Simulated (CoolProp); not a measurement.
Isopentane at 293.15 K and 0.0188 MPa is compressed adiabatically to 0.132 MPa with isentropic efficiency 0.7. Each further row changes one setting.

Values from CoolProp's reference Helmholtz-energy equation of state, Lemmon 2006. It is a short technical equation, of lower accuracy than the large ones.

```tsv
case	work (kJ/kg)	final temperature (K)	final density (kg/m³)
as stated	___	___	___
efficiency 1	69.1	___	___
efficiency 0.65	___	___	___
```

**Question.** Fill in the missing entries.

**Answer.** 
- as stated, work (kJ/kg): 98.7
- as stated, final temperature (K): 351.2
- as stated, final density (kg/m³): 3.37
- efficiency 1, final temperature (K): 335.6
- efficiency 1, final density (kg/m³): 3.55
- efficiency 0.65, work (kJ/kg): 106
- efficiency 0.65, final temperature (K): 355.1
- efficiency 0.65, final density (kg/m³): 3.33
